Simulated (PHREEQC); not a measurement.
A solution holds 0.39 mol SrCl2, 0.00024 mol CO2 and 0.023 mol MgSO4 per kg of water, at 60 °C. Closed to the air; pH follows from the charge balance.

All values are PHREEQC results (ion-association model, wateq4f.dat), not measurements.

Precipitation was switched off in this run.

**Question.** What pH does the model give?

**Answer.** pH 4.60.

**Question.** In which forms is C present?

**Answer.** CO2 82 %, SrHCO3+ 14 %, HCO3- 3.4 % of the C.

Examples of supersaturated solids here: Celestite. Others may be too. Caution: at this ionic strength the ion-association model is outside its range; a Pitzer model would be the better tool where its parameters exist. At this temperature some constants are extrapolated from 25 °C, and those without enthalpy data are left unchanged.
